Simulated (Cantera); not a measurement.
Input: 1 mol Si(CH3)4, 0.084 mol C2H4, a varied amount of H2, at 1.33 mbar.

Equilibrium computed with Cantera from the NASA thermochemical tables; the gas is ideal and each condensed phase is pure. Candidate condensed phases: C, C6H6, C7H8, C8H18, Si, SiC; 87 gas species. Rates play no part.

Stable condensed phases, one row left out:

```
T in K \ n(H2) in mol
          2.5  5.4   12   25   53  110  240  520 1100
   2550     A    A    A    A    A    A    B    B    B
   2450     A    A    A    A    A    A    A    B    B
   2350     A    A    A    A    A    A    A    B    B
   2250     C    C    A    A    A    A    A    A    B
   2150     C    C    C    C    A    A    A    A    B
   2050     C    C    C    C    C    C    A    A    A
   1850     C    C    C    C    C    C    C    C    C
   1750     C    C    C    C    C    C    C    C    C
   1650     C    C    C    C    C    C    C    C    C
   1550     C    C    C    C    C    C    C    C    C
   1450     C    C    C    C    C    C    C    C    C
   1350     C    C    C    C    C    C    C    C    C
   1250     C    C    C    C    C    C    C    C    C
```

A: C; B: gas only; C: C + SiC.

Task: Give the row for 1950 K.

Result: 2.5: C + SiC; 5.4: C + SiC; 12: C + SiC; 25: C + SiC; 53: C + SiC; 110: C + SiC; 240: C + SiC; 520: C + SiC; 1100: C.
